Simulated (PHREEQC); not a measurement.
Part of a PHREEQC output (ion-association model, wateq4f.dat) (species under 1e-09 mol/kgw left out):

```
Initial solution 1.

-----------------------------Solution composition------------------------------

	Elements           Molality       Moles

	F                 1.300e-02   1.300e-02
	Mn(2)             1.500e-03   1.500e-03
	N(-3)             1.300e-02   1.300e-02
	Na                1.880e-02   1.880e-02
	S(6)              1.930e-02   1.930e-02

----------------------------Description of solution----------------------------

                                       pH  =   2.465      Charge balance
                                       pe  =   4.000
                        Activity of water  =   0.999
                 Ionic strength (mol/kgw)  =   5.182e-02
                       Mass of water (kg)  =   1.000e+00
                 Total alkalinity (eq/kg)  =  -1.680e-02
                       Temperature (°C)  =  20.00
                  Electrical balance (eq)  =  -3.418e-13
 Percent error, 100*(Cat-|An|)/(Cat+|An|)  =  -0.00
                               Iterations  =   7
                                  Total H  = 1.110812e+02
                                  Total O  = 5.558342e+01

----------------------------Distribution of species----------------------------

                                               Log       Log       Log    mole V
   Species          Molality    Activity  Molality  Activity     Gamma  cm³/mol

   H+              4.014e-03   3.425e-03    -2.396    -2.465    -0.069      0.00
   H2O             5.551e+01   9.989e-01     1.744    -0.000     0.000     18.05
F             1.300e-02
   HF              9.642e-03   9.758e-03    -2.016    -2.011     0.005     (0)
   F-              2.562e-03   2.076e-03    -2.591    -2.683    -0.091     (0)
   H2F2            2.930e-04   2.965e-04    -3.533    -3.528     0.005     (0)
   HF2-            9.199e-05   7.455e-05    -4.036    -4.128    -0.091     (0)
   NaF             1.767e-05   1.788e-05    -4.753    -4.748     0.005     (0)
   MnF+            8.232e-06   6.786e-06    -5.085    -5.168    -0.084     (0)
Mn(2)         1.500e-03
   Mn+2            9.828e-04   4.724e-04    -3.008    -3.326    -0.318     (0)
   MnSO4           5.090e-04   5.151e-04    -3.293    -3.288     0.005     (0)
   MnF+            8.232e-06   6.786e-06    -5.085    -5.168    -0.084     (0)
N(-3)         1.300e-02
   NH4+            1.196e-02   9.816e-03    -1.922    -2.008    -0.086     (0)
   NH4SO4-         1.036e-03   8.544e-04    -2.984    -3.068    -0.084     (0)
   NH3             1.140e-09   1.140e-09    -8.943    -8.943     0.000     (0)
Na            1.880e-02
   Na+             1.819e-02   1.496e-02    -1.740    -1.825    -0.085     (0)
   NaSO4-          5.927e-04   4.906e-04    -3.227    -3.309    -0.082     (0)
   NaF             1.767e-05   1.788e-05    -4.753    -4.748     0.005     (0)
S(6)          1.930e-02
   SO4-2           1.470e-02   6.756e-03    -1.833    -2.170    -0.337     (0)
   HSO4-           2.466e-03   2.022e-03    -2.608    -2.694    -0.086     (0)
   NH4SO4-         1.036e-03   8.544e-04    -2.984    -3.068    -0.084     (0)
   NaSO4-          5.927e-04   4.906e-04    -3.227    -3.309    -0.082     (0)
   MnSO4           5.090e-04   5.151e-04    -3.293    -3.288     0.005     (0)

------------------------------Saturation indices-------------------------------

  Phase               SI** log IAP   log K(293 K,   1 atm)

  Birnessite      -29.07     14.53   43.60  MnO2
  H2(g)           -12.93    -16.06   -3.13  H2
  H2O(g)           -1.64     -0.00    1.64  H2O
  Hausmannite     -44.54     17.74   62.29  Mn3O4
  Manganite       -17.27      8.07   25.34  MnOOH
  Mirabilite       -4.47     -5.83   -1.35  Na2SO4:10H2O
  MnSO4            -8.36     -5.50    2.86  MnSO4
  NH3(g)          -10.82     -8.94    1.87  NH3
  Nsutite         -28.03     14.53   42.56  MnO2
  O2(g)           -59.05    -61.90   -2.85  O2
  Pyrochroite     -13.60      1.60   15.20  Mn(OH)2
  Pyrolusite      -27.66     14.53   42.19  MnO2
  Thenardite       -5.65     -5.82   -0.17  Na2SO4

**For a gas, SI = log10(fugacity). Fugacity = pressure * phi / 1 atm.
  For ideal gases, phi = 1.
```

Task: What share of the N does its main species hold, and what mean charge does dissolved N carry?

Result: NH4+ holds 92 % of the N; over all its species the charge per N is 0.84.

Precipitation was switched off in this run. Rows of some solids may be left out of the saturation table. The pe isn't typed and stays at its default of 4, so the indices of metals, sulfur and redox gases mean little.
